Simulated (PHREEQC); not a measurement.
Model water analysis in mg/L, 30 °C, pH 3.48, pe 9.1: Na 1000; K 64.4; Ca 79.4; Mg 158; Cl 300; S(6) as SO4 2720; Si as SiO2 42.3.

Valence states are taken as typed.

All values are PHREEQC results (ion-association model, phreeqc.dat), not measurements.

Q: Give the saturation index SI = log(IAP/K) of SiO2(a) (SiO2), Chalcedony (SiO2), Halite (NaCl), Gypsum (CaSO4:2H2O), Quartz (SiO2), before anything precipitates. Which could form?

A: SiO2(a) -0.47; Chalcedony +0.35; Halite -5.23; Gypsum -0.78; Quartz +0.77. Supersaturated: Chalcedony, Quartz. (pH 3.48.)

A positive SI says that a solid can form, not how fast.
